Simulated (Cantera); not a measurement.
A closed system holds: 1 mol C2F6, held at 2248 K and 100000 Pa.

These are equilibrium values from Cantera (NASA tables, ideal gas, pure condensed phases), not measurements of a reactor. Candidate condensed phases: C; 13 gas species. The feed counts by its element totals alone. The tables' values for C2F4 are old estimates; treat these amounts as uncertain. Gases not in the tables: C2F6 and larger saturated fluorocarbons. The numbers say what is thermodynamically allowed, not how fast it happens.

Base state: CF4 0.913, CF2 0.0658, CF3 0.0120, F 0.00905, CF 0.000124, C2F4 3.41e-5 (mole fractions); condensed: C(graphite).

Q: What changes in the equilibrium state with this change: C2F6 replaced by c-C4F8?

A: 
```
species             before     after
----------------  --------  --------
CF4                  0.913     0.913
CF2                 0.0658    0.0658
CF3                 0.0120    0.0120
C2F4               3.41e-5   3.41e-5
CF                0.000124  0.000124
F                  0.00905   0.00905
C(graphite), mol     0.447      1.93
```

Q: What changes in the equilibrium state with this change: temperature from 2248 K to 625 K?

A: 
```
species             before  after
----------------  --------  -----
CF4                  0.913   1.00
CF2                 0.0658  <1e-9
CF3                 0.0120  <1e-9
F                  0.00905  <1e-9
CF                0.000124  <1e-9
C(graphite), mol     0.447  0.500
```
Condensed phases not in the tables: fluorocarbon polymer.

Q: What changes in the equilibrium state with this change: temperature from 2248 K to 2873.15 K?

A: 
```json
[
 {"species": "CF2", "before": "0.0658", "after": "0.462"},
 {"species": "F", "before": "0.00905", "after": "0.300"},
 {"species": "CF4", "before": "0.913", "after": "0.186"},
 {"species": "CF", "before": "0.000124", "after": "0.0117"},
 {"species": "CF3", "before": "0.0120", "after": "0.0396"},
 {"species": "F2", "before": "1.24e-7", "after": "1.88e-5"},
 {"species": "C2F2", "before": "2.15e-6", "after": "7.88e-5"},
 {"species": "C2F4", "before": "3.41e-5", "after": "7.64e-5"},
 {"species": "C(graphite), mol", "before": "0.447", "after": "0"}
]
```
